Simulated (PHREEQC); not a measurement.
# Alkaline etch or developer: speciation

Dissolve 0.015 mol/kgw NH3, 0.00023 mol/kgw H4SiO4 and 0.00015 mol/kgw Na2CO3 at 25 °C. Closed to the air; pH follows from the charge balance.

Equilibrium calculation in PHREEQC: ion-association model, phreeqc.dat.

Question: Give the saturation index SI = log(IAP/K) of Chalcedony (SiO2), Quartz (SiO2), SiO2(a) (SiO2), before anything precipitates. Which could form?

Answer: Chalcedony -0.97; Quartz -0.54; SiO2(a) -1.81. All of them are undersaturated. (pH 10.63.)

A positive SI says that a solid can form, not how fast.
